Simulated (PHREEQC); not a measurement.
Part of a PHREEQC output (Pitzer model, pitzer.dat) (species under 1e-09 mol/kgw left out):

```
Initial solution 1.

-----------------------------Solution composition------------------------------

	Elements           Molality       Moles

	B                 5.600e-02   5.600e-02
	Br                6.600e-01   6.600e-01
	C(4)              3.035e-02   3.035e-02  Equilibrium with CO2(g)
	K                 6.600e-01   6.600e-01
	Na                2.800e-02   2.800e-02
	S(6)              4.000e+00   4.000e+00

----------------------------Description of solution----------------------------

                                       pH  =  -1.644      Charge balance
                                       pe  =   4.000
    Specific Conductance (µS/cm,  25°C)  = 632501
                        Density (g/cm³)  =   1.23762
                               Volume (L)  =   1.19284
                        Activity of water  =   0.755
                 Ionic strength (mol/kgw)  =   5.452e+00
                       Mass of water (kg)  =   1.000e+00
                 Total alkalinity (eq/kg)  =  -7.972e+00
                       Total CO2 (mol/kg)  =   3.035e-02
                       Temperature (°C)  =  25.00
                  Electrical balance (eq)  =  -1.698e-12
 Percent error, 100*(Cat-|An|)/(Cat+|An|)  =  -0.00
                               Iterations  =  29
                         Gamma iterations  =   7
                      Osmotic coefficient  =   1.58969
                         Density of water  =   0.99704
                                  Total H  = 1.191524e+02
                                  Total O  = 7.173491e+01

----------------------------Distribution of species----------------------------

                                                    MacInnes  MacInnes
                                MacInnes       Log       Log       Log    mole V
   Species          Molality    Activity  Molality  Activity     Gamma  cm³/mol

   H+              4.368e+00   4.408e+01     0.640     1.644     1.004      0.00
   H2O             5.551e+01   7.552e-01     1.744    -0.122     0.000     18.07
B             5.600e-02
   B(OH)3          5.600e-02   4.699e-02    -1.252    -1.328    -0.076     39.23
Br            6.600e-01
   Br-             6.600e-01   4.665e-01    -0.180    -0.331    -0.151     26.13
C(4)          3.035e-02
   CO2             3.035e-02   3.384e-02    -1.518    -1.471     0.047     34.43
   HCO3-           3.226e-09   2.641e-10    -8.491    -9.578    -1.087     35.93
K             6.600e-01
   K+              6.600e-01   7.764e-01    -0.180    -0.110     0.071     11.89
Na            2.800e-02
   Na+             2.800e-02   7.228e-02    -1.553    -1.141     0.412      1.13
S(6)          4.000e+00
   HSO4-           3.604e+00   2.421e+00     0.557     0.384    -0.173     41.98
   SO4-2           3.959e-01   5.764e-04    -0.402    -3.239    -2.837     25.78

------------------------------Saturation indices-------------------------------

  Phase               SI** log IAP   log K(298 K,   1 atm)

  Arcanite         -1.58     -3.46   -1.88  K2SO4
  Borax           -23.96    -11.49   12.46  Na2(B4O5(OH)4):8H2O
  Boric_acid,s     -1.30     -1.33   -0.03  B(OH)3
  Burkeite        -34.11    -34.89   -0.77  Na6CO3(SO4)2
  CO2(g)           -0.00     -1.47   -1.47  CO2	 Pressure   1.0 atm, phi 0.994
  Glaserite        -4.15     -7.95   -3.80  NaK3(SO4)2
  H2O(g)           -1.62     -0.12    1.50  H2O
  K2B4O7:4H2O     -22.60     -8.70   13.91  K2B4O7:4H2O
  Kalicinite      -10.09    -20.03   -9.94  KHCO3
  KB5O8:4H2O      -12.70     -8.03    4.67  KB5O8:4H2O
  Mirabilite       -5.50     -6.74   -1.24  Na2SO4:10H2O
  Misenite         -2.88    -13.69  -10.81  K8H6(SO4)7
  NaB5O8:5H2O     -15.08     -9.18    5.89  NaB5O8:5H2O
  NaBO2:4H2O      -14.05     -4.48    9.57  NaBO2:4H2O
  Nahcolite       -10.32    -21.06  -10.74  NaHCO3
  Natron          -24.24    -25.06   -0.82  Na2CO3:10H2O
  Thenardite       -5.22     -5.52   -0.30  Na2SO4
  Trona           -33.76    -45.15  -11.38  Na3H(CO3)2:2H2O

**For a gas, SI = log10(fugacity). Fugacity = pressure * phi / 1 atm.
  For ideal gases, phi = 1.
```

What share of the S does its main species hold, and what mean charge does dissolved S carry?

HSO4- holds 90 % of the S; over all its species the charge per S is -1.10.

This is a speciation only: nothing precipitates in the calculation. In brines, pH and single-ion activities rest on the MacInnes convention. Rows of some solids may be left out of the saturation table. The pe isn't typed and stays at its default of 4, so the indices of metals, sulfur and redox gases mean little.
